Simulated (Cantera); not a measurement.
Source: NASA polynomial tables (part measured, part estimated), evaluated in Cantera. Values are per mole of reaction as written; species without (g) are pure solids or liquids, kept so even where they would boil at 1 bar. VN, VO: taken at fixed stoichiometry.

### Question
Between 1048 and 2248 K, where is each reaction favourable under standard conditions?
- 6 VN + 2 V2O5 + 9 H2(g) ⇌ 10 VO + 6 NH3(g)

### Answer
- 6 VN + 2 V2O5 + 9 H2(g) ⇌ 10 VO + 6 NH3(g): ΔG° is -8 kJ at 1048 K and 342 kJ at 2248 K; it changes sign between 1048 and 1248 K. ΔH° is 229 kJ and ΔS° -50 J/K at 2248 K.
